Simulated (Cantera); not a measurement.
Feed: 1 mol SiCl4, a varied amount of O2, equilibrated at 20.0 Pa.

Cantera equilibrium calculation (NASA polynomials, part measured and part estimated; ideal gas, pure solids and liquids). Candidate condensed phases: Si, SiO2; 15 gas species. The tables' values for SiCl3 are old estimates. The tables hold silica as quartz up to 1696 K and as liquid above; real silica turns to tridymite and cristobalite and melts near 1996 K. Rates play no part.

Stable condensed phases, one row left out:

```
T in °C \ n(O2) in mol
         0.08  0.2 0.49  1.2    3  7.4   18
   1575     A    A    A    B    B    B    B
   1525     A    A    B    B    B    B    B
   1425     A    B    B    B    B    B    B
   1375     B    B    B    B    B    B    B
   1325     B    B    B    B    B    B    B
   1275     B    B    B    B    B    B    B
   1225     B    B    B    B    B    B    B
   1175     B    B    B    B    B    B    B
   1125     B    B    B    B    B    B    B
   1075     B    B    B    B    B    B    B
   1025     B    B    B    B    B    B    B
    975     B    B    B    B    B    B    B
    925     B    B    B    B    B    B    B
```

A: gas only; B: SiO2.

Q: Give the row for 1475 °C.

A: 0.08: gas only; 0.2: gas only; 0.49: SiO2; 1.2: SiO2; 3: SiO2; 7.4: SiO2; 18: SiO2.
